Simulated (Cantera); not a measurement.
Cantera run:

```python
import numpy as np
import cantera as ct

gas_names = [...]  # 151 gases of nasa_gas.yaml made of C, H, N, O, Si
cond_names = """
    C(gr) C6H6(L) C7H8(L) C8H18(L),n-octa H2O(s) H2O(L) Si(cr) Si(L) SiC(b) SiO2(Lqz) SiO2(hqz) SiO2(L)
    Si2N2O(s) Si3N4(a)
""".split()


# ... load() reads the species with a 1 bar reference pressure and builds the phases ...
atoms = {
    'SiC': {'Si': 1, 'C': 1},
    'O2': {'O': 2},
    'H2': {'H': 2},
    'N2O': {'N': 2, 'O': 1},
}
top_T = {'C(gr)': 4500, 'SiC(b)': 3050, 'Si2N2O(s)': 2100, 'Si3N4(a)': 2400}  # K; cautious upper limits of use, not melting points


# ... equilibrate(T, P, feed) seeds the gas with the atoms and calls Mixture.equilibrate('TP', solver="vcs", rtol=1e-11, max_steps=5000) ...
results = []
feed = {'SiC': 1, 'O2': 1.6, 'H2': 650, 'N2O': 0.54}  # mol
for P in [0.1, 0.75, 5.6, 42, 320, 2400, 18000, 130000, 1000000]:
    for T in [1050, 1125, 1200, 1275, 1350, 1425, 1500, 1575, 1650, 1725, 1800]:
        mix = equilibrate(T, P, feed)
        results.append((T, P, feed, dict(zip(mix.species_names, mix.species_moles))))

for T, P, feed, n in results:
    print(f"{T:7g} {P:10.4g}  " + (" + ".join(c for c in cond_names if n.get(c, 0) > 1e-12) or "gas only"))
```

Output:

```
   1050        0.1  SiO2(hqz)
   1125        0.1  SiO2(hqz)
   1200        0.1  SiO2(hqz)
   1275        0.1  SiO2(hqz)
   1350        0.1  gas only
   1425        0.1  gas only
   1500        0.1  gas only
   1575        0.1  gas only
   1650        0.1  gas only
   1725        0.1  gas only
   1800        0.1  gas only
   1050       0.75  SiO2(hqz)
   1125       0.75  SiO2(hqz)
   1200       0.75  SiO2(hqz)
   1275       0.75  SiO2(hqz)
   1350       0.75  SiO2(hqz)
   1425       0.75  gas only
   1500       0.75  gas only
   1575       0.75  gas only
   1650       0.75  gas only
   1725       0.75  gas only
   1800       0.75  gas only
   1050        5.6  SiO2(hqz)
   1125        5.6  SiO2(hqz)
   1200        5.6  SiO2(hqz)
   1275        5.6  SiO2(hqz)
   1350        5.6  SiO2(hqz)
   1425        5.6  SiO2(hqz)
   1500        5.6  gas only
   1575        5.6  gas only
   1650        5.6  gas only
   1725        5.6  gas only
   1800        5.6  gas only
   1050         42  SiO2(hqz)
   1125         42  SiO2(hqz)
   1200         42  SiO2(hqz)
   1275         42  SiO2(hqz)
   1350         42  SiO2(hqz)
   1425         42  SiO2(hqz)
   1500         42  SiO2(hqz)
   1575         42  gas only
   1650         42  gas only
   1725         42  gas only
   1800         42  gas only
   1050        320  SiO2(hqz)
   1125        320  SiO2(hqz)
   1200        320  SiO2(hqz)
   1275        320  SiO2(hqz)
   1350        320  SiO2(hqz)
   1425        320  SiO2(hqz)
   1500        320  SiO2(hqz)
   1575        320  gas only
   1650        320  gas only
   1725        320  gas only
   1800        320  gas only
   1050       2400  SiO2(hqz)
   1125       2400  SiO2(hqz)
   1200       2400  SiO2(hqz)
   1275       2400  SiO2(hqz)
   1350       2400  SiO2(hqz)
   1425       2400  SiO2(hqz)
   1500       2400  SiO2(hqz)
   1575       2400  SiO2(hqz)
   1650       2400  SiO2(hqz)
   1725       2400  gas only
   1800       2400  gas only
   1050    1.8e+04  SiO2(hqz)
   1125    1.8e+04  SiO2(hqz)
   1200    1.8e+04  SiO2(hqz)
   1275    1.8e+04  SiO2(hqz)
   1350    1.8e+04  SiO2(hqz)
   1425    1.8e+04  SiO2(hqz)
   1500    1.8e+04  SiO2(hqz)
   1575    1.8e+04  SiO2(hqz)
   1650    1.8e+04  SiO2(hqz)
   1725    1.8e+04  SiO2(L)
   1800    1.8e+04  gas only
   1050    1.3e+05  SiO2(hqz)
   1125    1.3e+05  SiO2(hqz)
   1200    1.3e+05  SiO2(hqz)
   1275    1.3e+05  SiO2(hqz)
   1350    1.3e+05  SiO2(hqz)
   1425    1.3e+05  SiO2(hqz)
   1500    1.3e+05  SiO2(hqz)
   1575    1.3e+05  SiO2(hqz)
   1650    1.3e+05  SiO2(hqz)
   1725    1.3e+05  SiO2(L)
   1800    1.3e+05  SiO2(L)
   1050      1e+06  SiO2(hqz)
   1125      1e+06  SiO2(hqz)
   1200      1e+06  SiO2(hqz)
   1275      1e+06  SiO2(hqz)
   1350      1e+06  SiO2(hqz)
   1425      1e+06  SiO2(hqz)
   1500      1e+06  SiO2(hqz)
   1575      1e+06  SiO2(hqz)
   1650      1e+06  SiO2(hqz)
   1725      1e+06  SiO2(L)
   1800      1e+06  SiO2(L)
```

Method: chemical equilibrium by Gibbs-energy minimisation in Cantera with the NASA 1993 tables (ideal gas, pure condensed phases). The tables hold silica as quartz up to 1696 K and as liquid above; real silica turns to tridymite and cristobalite and melts near 1996 K.
